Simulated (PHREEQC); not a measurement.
PHREEQC input (ion-association model, phreeqc.dat):

```
SOLUTION 1
  temp 25
  units mol/kgw
  pH 7 charge
  F 0.220039
  Na 3.9e-05
  Cl 0.0017
END
```

Output (species under 1e-12 mol/kgw left out):

```
Initial solution 1.

-----------------------------Solution composition------------------------------

	Elements           Molality       Moles

	Cl                1.700e-03   1.700e-03
	F                 2.200e-01   2.200e-01
	Na                3.900e-05   3.900e-05

----------------------------Description of solution----------------------------

                                       pH  =   1.792      Charge balance
                                       pe  =   4.000
    Specific Conductance (µS/cm,  25°C)  = 6353
                        Density (g/cm³)  =   0.99887
                               Volume (L)  =   1.00560
                        Activity of water  =   0.996
                 Ionic strength (mol/kgw)  =   1.811e-02
                       Mass of water (kg)  =   1.000e+00
                 Total alkalinity (eq/kg)  =  -2.217e-01
                       Temperature (°C)  =  25.00
                  Electrical balance (eq)  =  -1.978e-14
 Percent error, 100*(Cat-|An|)/(Cat+|An|)  =  -0.00
                               Iterations  =   9
                                  Total H  = 1.112341e+02
                                  Total O  = 5.550622e+01

----------------------------Distribution of species----------------------------

                                               Log       Log       Log    mole V
   Species          Molality    Activity  Molality  Activity     Gamma  cm³/mol

   H+              1.807e-02   1.614e-02    -1.743    -1.792    -0.049      0.00
   H2O             5.551e+01   9.960e-01     1.744    -0.002     0.000     18.07
Cl            1.700e-03
   Cl-             1.700e-03   1.485e-03    -2.770    -2.828    -0.059     18.17
F             2.200e-01
   HF              1.966e-01   1.974e-01    -0.706    -0.705     0.002     12.50
   F-              9.352e-03   8.156e-03    -2.029    -2.089    -0.059     -1.22
   HF2-            7.056e-03   6.178e-03    -2.151    -2.209    -0.058     22.16
   NaF             1.593e-07   1.600e-07    -6.798    -6.796     0.002      7.26
Na            3.900e-05
   Na+             3.884e-05   3.409e-05    -4.411    -4.467    -0.057     -1.33
   NaF             1.593e-07   1.600e-07    -6.798    -6.796     0.002      7.26

------------------------------Saturation indices-------------------------------

  Phase               SI** log IAP   log K(298 K,   1 atm)

  H2(g)           -11.63    -14.73   -3.10  H2
  H2O(g)           -1.50     -0.00    1.50  H2O
  Halite           -8.87     -7.30    1.57  NaCl
  O2(g)           -60.02    -62.91   -2.89  O2

**For a gas, SI = log10(fugacity). Fugacity = pressure * phi / 1 atm.
  For ideal gases, phi = 1.
```

This is a speciation only: nothing precipitates in the calculation. Complexes and solids missing from the database can't appear. Rows of some solids may be left out of the saturation table. The pe isn't typed and stays at its default of 4, so the indices of metals, sulfur and redox gases mean little. The printed conductance leaves out ions that have no diffusion coefficient in the database.
